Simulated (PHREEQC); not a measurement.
0.12 mol of Quartz (SiO2) reacts with 1 kg of water at 40 °C by the database's rate law, with 9.4 m² per mol, salt factor 1. O2 is buffered at 0.21 atm. The system is closed to CO2. Precipitation was switched off in this run.

Equilibrium calculation in PHREEQC: ion-association model, phreeqc.dat.

**Question.** Predict SI of Quartz at time (s) = 250000, 1250000, 1620000, 2000000.

**Answer.** 
| time (s) | SI of Quartz |
|---|---|
| 250000 | -3.72 |
| 1250000 | -3.02 |
| 1620000 | -2.90 |
| 2000000 | -2.81 |

Away from 25 °C the constants follow the database's enthalpies or fits; those with neither stay at their 25 °C values.
